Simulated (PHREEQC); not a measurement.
0.04 mol of Quartz (SiO2) reacts with 1 kg of water at 80 °C by the database's rate law, with 18 m² per mol, salt factor 1. O2 is buffered at 0.21 atm. CO2 is held at log p = -1.5 (atm). Precipitation was switched off in this run.

Base run: PHREEQC, ion-association model, phreeqc.dat. Each further column changes one thing. The table gives dissolved Si (mol/kgw).

| time (s) | base | surface area ten times larger | temperature from 80 to 95 °C |
|---|---|---|---|
| 20000 | 8.35e-8 | 8.34e-7 | 2.91e-7 |
| 31700 | 1.32e-7 | 1.32e-6 | 4.61e-7 |
| 50200 | 2.09e-7 | 2.09e-6 | 7.30e-7 |
| 79600 | 3.32e-7 | 3.31e-6 | 1.16e-6 |
| 200000 | 8.34e-7 | 8.28e-6 | (withheld) |
| 317000 | 1.32e-6 | 1.31e-5 | 4.60e-6 |
| 502000 | 2.09e-6 | 2.05e-5 | 7.27e-6 |
| 796000 | 3.31e-6 | 3.21e-5 | 1.15e-5 |
| 1260000 | 5.23e-6 | 4.99e-5 | 1.81e-5 |
| 2000000 | 8.28e-6 | 7.69e-5 | (withheld) |
| 5020000 | 2.05e-5 | 0.000171 | 6.94e-5 |
| 7960000 | 3.21e-5 | 0.000243 | (withheld) |
| 1.26e7 | 4.99e-5 | (withheld) | 0.000162 |
| 2.00e7 | 7.69e-5 | (withheld) | 0.000239 |

Problem. Complete the blanks.

Solution. 
- 200000, temperature from 80 to 95 °C: 2.90e-6
- 2000000, temperature from 80 to 95 °C: 2.85e-5
- 7960000, temperature from 80 to 95 °C: 0.000107
- 1.26e7, surface area ten times larger: 0.000326
- 2.00e7, surface area ten times larger: 0.000408

At this temperature some constants are extrapolated from 25 °C, and those without enthalpy data are left unchanged.
